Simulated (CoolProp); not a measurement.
A single-stage vapour-compression cycle with the fluid: evaporating at 244.15 K (dew point), condensing at 302.15 K (bubble point), superheat 8 K, subcooling 2 K, compressor efficiency 0.9, no pressure losses. The same conditions are run with several fluids, on thermodynamics alone (safety and materials aside).

Computed with CoolProp (reference Helmholtz-energy equation of state of each fluid (chloromethane (R40): Thol 2014; R1123: Akasaka 2020; hydrogen sulfide: Lemmon 2006; CH3F (R41): Lemmon 2006; n-butane: Bücker 2006; hydrogen chloride: Thol 2018)).

### Question
Rank chloromethane (R40), R1123, hydrogen sulfide, CH3F (R41), n-butane, hydrogen chloride by cooling COP, highest first.

### Answer
n-butane (3.05), chloromethane (R40) (3.03), hydrogen sulfide (2.88), R1123 (2.59), hydrogen chloride (2.48), CH3F (R41) (2.43)

```csv
fluid,pressure ratio,discharge temperature (K),refrigerating effect (kJ/kg),volumetric capacity (kJ/m³)
chloromethane (R40),7.99,395.2,350,702
R1123,5.62,330.5,123,2200
hydrogen sulfide,5.62,399.8,397,2700
CH3F (R41),4.95,372.1,270,4320
n-butane,9.28,316.0,292,244
hydrogen chloride,4.65,400.7,264,5870
```
